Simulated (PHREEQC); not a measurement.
Predominance of Cd at 25 °C: total Cd 0.0002 mol/kgw, in an inert sodium salt; pH is set by adding NaOH or an inert acid, and the ionic strength runs from 0.011 to 0.44 mol/kgw over the map. No CO2 enters from the air. The second axis is log10 of total C(4) in mol/kgw; Cd is present as Cd, under 0.21 atm of O2. Solids allowed: Cd(OH)2, Otavite. Others were left out.  Each point names the form that holds most of the Cd.

Model: ion-association model, wateq4f.dat, run in PHREEQC.

```
log total C(4) | pH from 1 to 9 in steps of 0.67
    -1 | 1111111222222
  -1.5 | 1111111222222
    -2 | 1111111222222
  -2.5 | 1111111122222
    -3 | 1111111122222
  -3.5 | 1111111112222
    -4 | 1111111111112
  -4.5 | 1111111111113
    -5 | 1111111111113
  -5.5 | 1111111111113
    -6 | 1111111111113
  -6.5 | 1111111111113
    -7 | 1111111111113
```

Key: 1 = Cd+2, 2 = Otavite (solid), 3 = Cd(OH)2 (solid).

Phases and species missing from the database can't appear, and slow reactions may keep a real system off this map.
